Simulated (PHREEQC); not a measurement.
FeCl3 is added in steps, without added water, to 1 kg of water holding 0.049 mol/kgw HF, 0.00029 mol/kgw CaCl2 and 0.014 mol/kgw CuCl2, at 25 °C. O2 is buffered at 0.21 atm. CO2 from the air is kept out. The run lets Fluorite, Portlandite, Goethite, Cu(OH)2, Atacamite, CuF2:2H2O precipitate or redissolve, and no other solid.

Base run: PHREEQC, ion-association model, wateq4f.dat. Each further column changes one thing. The table gives pH.

| FeCl3 added (mol) | base | Debye-Hückel limiting law | Davies equation for every ion | metal-ligand complexes left out | all activity coefficients set to 1 |
|---|---|---|---|---|---|
| 0 | 2.24 | 2.26 | 2.25 | 2.25 | 2.22 |
| 0.003675 | 1.95 | 1.99 | 1.96 | 1.91 | [?] |
| 0.008575 | 1.72 | [?] | 1.74 | 1.63 | 1.64 |
| 0.01225 | 1.61 | 1.68 | 1.63 | 1.50 | 1.53 |
| 0.01593 | 1.54 | 1.62 | 1.56 | 1.39 | 1.45 |
| 0.02082 | 1.46 | 1.54 | 1.47 | 1.28 | 1.35 |
| 0.0245 | 1.38 | [?] | 1.40 | 1.22 | 1.27 |
| 0.02817 | 1.32 | 1.43 | 1.34 | 1.16 | 1.21 |
| 0.03308 | 1.26 | 1.38 | 1.28 | 1.10 | 1.13 |
| 0.03675 | 1.21 | 1.35 | 1.23 | 1.05 | 1.08 |
| 0.04043 | 1.17 | 1.32 | 1.19 | 1.02 | 1.04 |
| 0.04532 | 1.13 | 1.29 | 1.15 | 0.97 | [?] |
| 0.049 | 1.09 | 1.27 | 1.11 | 0.94 | 0.96 |

Problem. Complete the blanks.

Solution. 
- 0.003675, all activity coefficients set to 1: 1.90
- 0.008575, Debye-Hückel limiting law: 1.77
- 0.0245, Debye-Hückel limiting law: 1.48
- 0.04532, all activity coefficients set to 1: 0.99

wateq4f.dat counts part of the HF as a dimer, H2F2, which phreeqc.dat doesn't know; its constant is uncertain. Fluoro complexes past AlF4- and FeF3 are missing from the database.
